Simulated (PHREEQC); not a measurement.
PHREEQC input (ion-association model, wateq4f.dat):

```
SOLUTION_SPECIES
  PO4-3 + 3H+ = H3PO4  # constants of phreeqc.dat
    -log_k 21.721
    -delta_h -10.1 kJ
SOLUTION 1
  temp 25
  units mmol/kgw
  pH 7 charge
  Cl 0.26
  Zn 0.13
  P 3.2
  Na 3.4
  S(6) 0.1
END
```

Output (species under 1e-08 mol/kgw left out):

```
Initial solution 1.

-----------------------------Solution composition------------------------------

	Elements           Molality       Moles

	Cl                2.600e-04   2.600e-04
	Na                3.400e-03   3.400e-03
	P                 3.200e-03   3.200e-03
	S(6)              1.000e-04   1.000e-04
	Zn                1.300e-04   1.300e-04

----------------------------Description of solution----------------------------

                                       pH  =   4.897      Charge balance
                                       pe  =   4.000
                        Activity of water  =   1.000
                 Ionic strength (mol/kgw)  =   3.913e-03
                       Mass of water (kg)  =   1.000e+00
                 Total alkalinity (eq/kg)  =  -1.235e-14
                       Temperature (°C)  =  25.00
                  Electrical balance (eq)  =   3.780e-14
 Percent error, 100*(Cat-|An|)/(Cat+|An|)  =   0.00
                               Iterations  =   9
                                  Total H  = 1.110188e+02
                                  Total O  = 5.551942e+01

----------------------------Distribution of species----------------------------

                                               Log       Log       Log    mole V
   Species          Molality    Activity  Molality  Activity     Gamma  cm³/mol

   H+              1.348e-05   1.267e-05    -4.870    -4.897    -0.027      0.00
   H2O             5.551e+01   9.999e-01     1.744    -0.000     0.000     18.07
Cl            2.600e-04
   Cl-             2.599e-04   2.427e-04    -3.585    -3.615    -0.030     (0)
   ZnCl+           6.901e-08   6.448e-08    -7.161    -7.191    -0.029     (0)
Na            3.400e-03
   Na+             3.399e-03   3.178e-03    -2.469    -2.498    -0.029     (0)
   NaSO4-          1.263e-06   1.182e-06    -5.899    -5.927    -0.029     (0)
   NaHPO4-         9.641e-08   9.024e-08    -7.016    -7.045    -0.029     (0)
P             3.200e-03
   H2PO4-          3.175e-03   2.972e-03    -2.498    -2.527    -0.029     (0)
   HPO4-2          1.901e-05   1.456e-05    -4.721    -4.837    -0.116     (0)
   H3PO4           5.539e-06   5.544e-06    -5.257    -5.256     0.000     (0)
   NaHPO4-         9.641e-08   9.024e-08    -7.016    -7.045    -0.029     (0)
S(6)          1.000e-04
   SO4-2           9.692e-05   7.422e-05    -4.014    -4.129    -0.116     (0)
   ZnSO4           1.716e-06   1.717e-06    -5.766    -5.765     0.000     (0)
   NaSO4-          1.263e-06   1.182e-06    -5.899    -5.927    -0.029     (0)
   HSO4-           9.779e-08   9.143e-08    -7.010    -7.039    -0.029     (0)
Zn            1.300e-04
   Zn+2            1.282e-04   9.870e-05    -3.892    -4.006    -0.114     (0)
   ZnSO4           1.716e-06   1.717e-06    -5.766    -5.765     0.000     (0)
   ZnCl+           6.901e-08   6.448e-08    -7.161    -7.191    -0.029     (0)

------------------------------Saturation indices-------------------------------

  Phase               SI** log IAP   log K(298 K,   1 atm)

  Bianchite        -6.37     -8.14   -1.76  ZnSO4:6H2O
  Goslarite        -6.18     -8.14   -1.96  ZnSO4:7H2O
  H2(g)           -17.79    -20.94   -3.15  H2
  H2O(g)           -1.51     -0.00    1.51  H2O
  Halite           -7.69     -6.11    1.58  NaCl
  Mirabilite       -8.01     -9.13   -1.11  Na2SO4:10H2O
  O2(g)           -47.60    -50.49   -2.89  O2
  Thenardite       -8.95     -9.13   -0.18  Na2SO4
  Zincite(c)       -5.35      5.79   11.14  ZnO
  Zincosite       -11.15     -8.14    3.01  ZnSO4
  Zn(OH)2-a        -6.66      5.79   12.45  Zn(OH)2
  Zn(OH)2-b        -5.96      5.79   11.75  Zn(OH)2
  Zn(OH)2-c        -6.41      5.79   12.20  Zn(OH)2
  Zn(OH)2-e        -5.71      5.79   11.50  Zn(OH)2
  Zn(OH)2-g        -5.92      5.79   11.71  Zn(OH)2
  Zn2(OH)2SO4      -9.85     -2.35    7.50  Zn2(OH)2SO4
  Zn2(OH)3Cl      -12.13      3.07   15.20  Zn2(OH)3Cl
  Zn3(PO4)2:4w     -4.55    -36.59  -32.04  Zn3(PO4)2:4H2O
  Zn3O(SO4)2      -29.50    -10.48   19.02  ZnO:2ZnSO4
  Zn4(OH)6SO4     -19.17      9.23   28.40  Zn4(OH)6SO4
  Zn5(OH)8Cl2     -26.58     11.92   38.50  Zn5(OH)8Cl2
  ZnCl2           -18.27    -11.24    7.03  ZnCl2
  ZnMetal         -37.76    -12.01   25.76  Zn
  ZnO(a)           -5.52      5.79   11.31  ZnO
  ZnSO4:H2O        -7.57     -8.14   -0.57  ZnSO4:H2O

**For a gas, SI = log10(fugacity). Fugacity = pressure * phi / 1 atm.
  For ideal gases, phi = 1.
```

No solid was allowed to form. Complexes and solids missing from the database can't appear. H3PO4, which wateq4f.dat lacks, is added to it with the constant of phreeqc.dat. The database has no phosphate complexes of Zn. Rows of some solids may be left out of the saturation table. The pe isn't typed and stays at its default of 4, so the indices of metals, sulfur and redox gases mean little.
